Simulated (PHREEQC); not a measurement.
4.1 g of hydrous ferric oxide (600 m²/g; 0.2 weak and 0.005 strong sites per Fe, Dzombak-Morel constants, diffuse double layer) in 1 kg of water with 0.3 mol/kgw of an inert sodium salt and 0.98 mmol/kgw CdCl2 and 0.5 mmol/kgw PbCl2, at 25 °C; the pH is set by adding NaOH or the inert anion's acid. Oxygen is held at 0.21 atm. CO2 from the air is kept out. No solid was allowed to form.

The series has 13 steps of pH, from 3 to 9.

Equilibrium calculation in PHREEQC: ion-association model, wateq4f.dat.

Task: Near which pH is half of the Cd sorbed, and on which side is more sorbed?

Result: Near pH 6.7, with more sorbed at higher pH.

Task: Near which pH is half of the Pb sorbed, and on which side is more sorbed?

Result: Near pH 4.2, with more sorbed at higher pH.

Task: At which pH does the surface charge pass through zero?

Result: Near pH 8.4.

The oxide is taken as insoluble; below pH 4 it would dissolve.
